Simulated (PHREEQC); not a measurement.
PHREEQC input (ion-association model, wateq4f.dat):

```
SOLUTION 1
  temp 25
  units mol/kgw
  pH 7 charge
  F 0.0034
  K 0.0034
END
```

Output (species under 1e-10 mol/kgw left out):

```
Initial solution 1.

-----------------------------Solution composition------------------------------

	Elements           Molality       Moles

	F                 3.400e-03   3.400e-03
	K                 3.400e-03   3.400e-03

----------------------------Description of solution----------------------------

                                       pH  =   7.371      Charge balance
                                       pe  =   4.000
                        Activity of water  =   1.000
                 Ionic strength (mol/kgw)  =   3.400e-03
                       Mass of water (kg)  =   1.000e+00
                 Total alkalinity (eq/kg)  =  -7.765e-15
                       Temperature (°C)  =  25.00
                  Electrical balance (eq)  =  -7.671e-13
 Percent error, 100*(Cat-|An|)/(Cat+|An|)  =  -0.00
                               Iterations  =   3
                                  Total H  = 1.110124e+02
                                  Total O  = 5.550622e+01

----------------------------Distribution of species----------------------------

                                               Log       Log       Log    mole V
   Species          Molality    Activity  Molality  Activity     Gamma  cm³/mol

   OH-             2.510e-07   2.354e-07    -6.600    -6.628    -0.028     (0)
   H+              4.509e-08   4.253e-08    -7.346    -7.371    -0.025      0.00
   H2O             5.551e+01   9.999e-01     1.744    -0.000     0.000     18.07
F             3.400e-03
   F-              3.400e-03   3.188e-03    -2.469    -2.496    -0.028     (0)
   HF              2.032e-07   2.034e-07    -6.692    -6.692     0.000     (0)
   HF2-            2.653e-09   2.488e-09    -8.576    -8.604    -0.028     (0)
K             3.400e-03
   K+              3.400e-03   3.189e-03    -2.469    -2.496    -0.028     (0)

------------------------------Saturation indices-------------------------------

  Phase               SI** log IAP   log K(298 K,   1 atm)

  H2(g)           -22.74    -25.89   -3.15  H2
  H2O(g)           -1.51     -0.00    1.51  H2O
  O2(g)           -37.70    -40.59   -2.89  O2

**For a gas, SI = log10(fugacity). Fugacity = pressure * phi / 1 atm.
  For ideal gases, phi = 1.
```

This is a speciation only: nothing precipitates in the calculation. Species that the database lacks are ignored. Rows of some solids may be left out of the saturation table. The pe isn't typed and stays at its default of 4, so the indices of metals, sulfur and redox gases mean little.
